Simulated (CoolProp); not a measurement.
The fluid at 298.15 K and 0.0504 MPa is compressed adiabatically to 0.394 MPa with isentropic efficiency 0.85. The same conditions are run with several fluids, on thermodynamics alone (safety and materials aside).

Model: reference Helmholtz-energy equation of state of each fluid (n-perfluoropentane: Gao 2022; isopentane: Lemmon 2006; ammonia: Gao 2020; trans-2-butene: Lemmon 2005; R507A: Lemmon 2003), in CoolProp. Blends and air are pseudo-pure fits.

Problem. Rank n-perfluoropentane, isopentane, ammonia, trans-2-butene, R507A by work (kJ/kg), highest first.

Solution. ammonia (445), trans-2-butene (114), isopentane (84.5), R507A (65.9), n-perfluoropentane (19.1)

```tsv
fluid	final temperature (K)	final phase	final density (kg/m³)
n-perfluoropentane	345.9	two-phase, vapour fraction 0.782	58.9
isopentane	352.5	gas	10.9
ammonia	495.5	gas	1.64
trans-2-butene	370.3	gas	7.62
R507A	372.3	gas	13.0
```
